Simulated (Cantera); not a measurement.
Cantera run:

```python
import numpy as np
import cantera as ct

gas_names = """
    C CF CF2 CF3 CF4 CH CHF3 CH2 CH2F2 CH3 CH3F CH4 C2 C2F2 C2F4 C2H C2HF C2H2,acetylene C2H2,vinylidene
    C2H3,vinyl C2H4 C2H5 C2H6 C3 C3H3,propargyl C3H4,allene C3H4,propyne C3H4,cyclo- C3H5,allyl
    C3H6,propylene C3H6,cyclo- C3H7,n-propyl C3H7,i-propyl C3H8 C4 C4H2 C4H4,1,3-cyclo- C4H6,butadiene
    C4H6,2-butyne C4H6,cyclo- C4H8,1-butene C4H8,cis2-buten C4H8,tr2-butene C4H8,isobutene C4H8,cyclo-
    C4H9,n-butyl C4H9,i-butyl C4H9,s-butyl C4H9,t-butyl C4H10,isobutane C4H10,n-butane C5 C5H6,1,3cyclo-
    C5H8,cyclo- C5H10,1-pentene C5H10,cyclo- C5H11,pentyl C5H11,t-pentyl C5H12,n-pentane C5H12,i-pentane
    CH3C(CH3)2CH3 C6H2 C6H5,phenyl C6H6 C6H10,cyclo- C6H12,1-hexene C6H12,cyclo- C6H13,n-hexyl
    C7H7,benzyl C7H8 C7H14,1-heptene C7H15,n-heptyl C7H16,n-heptane C8H8,styrene C8H10,ethylbenz
    C8H16,1-octene C8H17,n-octyl C8H18,isooctane C8H18,n-octane C9H19,n-nonyl C10H8,naphthale
    C10H21,n-decyl C12H9,o-bipheny C12H10,bipheny F F2 H HF H2 H2F2 H3F3 H4F4 H5F5 H6F6 H7F7 Si SiC SiC2
    SiC4H12 SiF SiF2 SiF3 SiF4 SiH SiHF3 SiH2 SiH2F2 SiH3 SiH3F SiH4 Si2 Si2C Si3
""".split()
cond_names = """
    C(gr) C6H6(L) C7H8(L) C8H18(L),n-octa Si(cr) Si(L) SiC(b)
""".split()


def load(file, names, dense=False):
    # The tables refer to 1 bar. Condensed volumes are neglected.
    table = {s.name: s for s in ct.Species.list_from_file(file)}
    out = []
    for n in names:
        d = dict(table[n].input_data)
        d["thermo"] = dict(d["thermo"], **{"reference-pressure": 1e5})
        if dense:
            d["equation-of-state"] = {"model": "constant-volume", "density": "1e6 g/cm^3"}
        out.append(ct.Species.from_dict(d))
    return out


gas = ct.Solution(thermo="ideal-gas", species=load("nasa_gas.yaml", gas_names))
cond = {s.name: ct.Solution(thermo="fixed-stoichiometry", species=[s], name=s.name)
        for s in load("nasa_condensed.yaml", cond_names, dense=True)}
atoms = {
    'SiF4': {'Si': 1, 'F': 4},
    'C3H8': {'C': 3, 'H': 8},
    'H2': {'H': 2},
}
top_T = {'C(gr)': 4500, 'SiC(b)': 3050}  # K; cautious upper limits of use, not melting points


def equilibrate(T, P, feed):
    n = {}
    for name, mol in feed.items():
        for a, k in atoms[name].items():
            n[a] = n.get(a, 0.0) + k * mol
    gas.TPX = T, P, n
    mass = sum(n.values()) * gas.mean_molecular_weight
    gas.equilibrate("TP")
    valid = [c for c in cond.values() if c.min_temp <= T <= top_T.get(c.name, c.max_temp)]
    mix = ct.Mixture([(gas, mass / gas.mean_molecular_weight)] + [(c, 0.0) for c in valid])
    mix.T, mix.P = T, P
    mix.equilibrate("TP", solver="gibbs", rtol=1e-10, max_steps=50000)
    return mix


results = []
feed = {'SiF4': 1, 'C3H8': 0.043, 'H2': 190}  # mol
T = 1173.15  # K
P = 1333.22  # Pa
mix = equilibrate(T, P, feed)
results.append((T, P, feed, dict(zip(mix.species_names, mix.species_moles))))
x = sorted(zip(gas.X, gas.species_names), reverse=True)
print(f"T = {T:g} K  P = {P:g} Pa  gas = {mix.phase_moles(0):.4g} mol")
print("   x: " + "  ".join(f"{s} {v:.3e}" for v, s in x if v > 1e-06))
print("   condensed (mol): " + ("  ".join(f"{mix.phase(i).name} {mix.phase_moles(i):.4g}"
      for i in range(1, mix.n_phases) if mix.phase_moles(i) > 1e-12) or "none"))
```

Result:

```
T = 1173.15 K  P = 1333.22 Pa  gas = 191.2 mol
   x: H2 9.938e-01  SiF4 4.871e-03  HF 8.422e-04  CH4 2.559e-04  SiHF3 1.385e-04  SiF3 5.957e-05  SiH2F2 1.950e-06  H 1.021e-06
   condensed (mol): C(gr) 0.04955  SiC(b) 0.03051
```

Method: chemical equilibrium by Gibbs-energy minimisation in Cantera with the NASA 1993 tables (ideal gas, pure condensed phases). The tables' values for SiF3 are old estimates; treat these amounts as uncertain.
